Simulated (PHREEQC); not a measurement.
1.2 mol of Quartz (SiO2) reacts with 1 kg of water at 25 °C by the database's rate law, with 39 m² per mol, salt factor 1. Oxygen alone is held at its pressure in air (log pO2 = -0.68). The system is closed to CO2. No other solid was allowed to form.

Model: ion-association model, phreeqc.dat, run in PHREEQC.

Predict dissolved Si (mol/kgw), SI of Quartz at time (s) = 4.38e7, 6.25e7, 1.00e8.


| time (s) | dissolved Si (mol/kgw) | SI of Quartz |
|---|---|---|
| 4.38e7 | 3.43e-5 | -0.48 |
| 6.25e7 | 4.53e-5 | -0.36 |
| 1.00e8 | 6.25e-5 | -0.22 |
